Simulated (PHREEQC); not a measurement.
4.9 g of hydrous ferric oxide (600 m²/g; 0.2 weak and 0.005 strong sites per Fe, Dzombak-Morel constants, diffuse double layer) in 1 kg of water with 0.005 mol/kgw of an inert sodium salt, at 25 °C; the pH is set by adding NaOH or the inert anion's acid. Oxygen alone is held at its pressure in air (log pO2 = -0.68). No CO2 enters from the air. Precipitation was switched off in this run.

Base run: PHREEQC, ion-association model, wateq4f.dat. Each further column changes one thing. The table gives surface potential ψ (mV).

| pH | base | 0.022 mol/kgw NaAsO2 added |
|---|---|---|
| 3 | 204 | 93 |
| 3.75 | 194 | (withheld) |
| 4.88 | 160 | (withheld) |
| 5.62 | 131 | 27 |
| 6.38 | 94 | 20 |
| 7.12 | 55 | (withheld) |
| 8.25 | -8 | -2 |
| 9 | -50 | (withheld) |

Problem. What belongs in the gaps?

Solution. 
- 3.75, 0.022 mol/kgw NaAsO2 added: 69
- 4.88, 0.022 mol/kgw NaAsO2 added: 38
- 7.12, 0.022 mol/kgw NaAsO2 added: 11
- 9, 0.022 mol/kgw NaAsO2 added: -10

The oxide is taken as insoluble; below pH 4 it would dissolve.
